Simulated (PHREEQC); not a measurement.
**Brackish or sea water (model solution)**

A made-up water analysis in mg/L, 25 °C, pH 6.25, pe 9.9: Na 4120; K 524; Ca 165; Mg 470; Cl 5950; S(6) as SO4 2850; Alkalinity as HCO3 0.261; Li 30.1; Ba 2.75; Br 1.95; O(0) (dissolved oxygen) 2.21; Si as SiO2 85; Cd 4.56.

Valence states are taken as typed.

All values are PHREEQC results (ion-association model, phreeqc.dat), not measurements.

Each row changes one thing in this solution. Precipitation was switched off in this run.

| case | ionic strength (mol/kgw) | SO4-2 (mol/kgw) | Mg+2 (mol/kgw) | K+ (mol/kgw) | MgSO4 (mol/kgw) | NaSO4- (mol/kgw) | SI of SiO2(a) (SiO2) | SI of Gypsum (CaSO4:2H2O) |
|---|---|---|---|---|---|---|---|---|
| as made | 0.259 | 0.0190 | 0.0144 | 0.0132 | 0.00521 | 0.00451 | -0.10 | -0.72 |
| pH from 6.25 to 5.95 at the same alkalinity | 0.259 | 0.0190 | 0.0144 | 0.0132 | 0.00521 | 0.00451 | -0.10 | -0.72 |
| Ca from 165 to 82.5 mg/L | 0.256 | 0.0192 | 0.0143 | 0.0131 | 0.00528 | 0.00459 | -0.10 | -1.02 |
| K from 524 to 262 mg/L | 0.255 | 0.0191 | 0.0143 | 0.00657 | 0.00526 | 0.00456 | -0.10 | -0.72 |

Species that the database lacks are ignored. Some of these states are supersaturated (in Barite, Quartz (slow to form), for instance).
